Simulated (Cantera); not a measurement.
An isothermal, constant-pressure homogeneous reactor starts with C₂H₆ : O₂ : N₂ = 0.013 : 0.01 : 1 (molar parts), equivalence ratio 4.5, at 1050 K and 5.00 bar.

Detailed kinetics in Cantera: GRI-Mech 3.0 (53 species, 325 reactions).

### Question
Predict: x(C₂H₆) at 4.00 s; x(H₂) at 4.00 s; x(CH₂O) at 4.00 s.

### Answer
| Quantity | Value |
|---|---|
| x(C₂H₆) at 4.00 s | 0.000331 (gas-phase equilibrium 3.32e-7) |
| x(H₂) at 4.00 s | 0.00696 (gas-phase equilibrium 0.0257) |
| x(CH₂O) at 4.00 s | 3.07e-8 (gas-phase equilibrium 1.29e-9) |
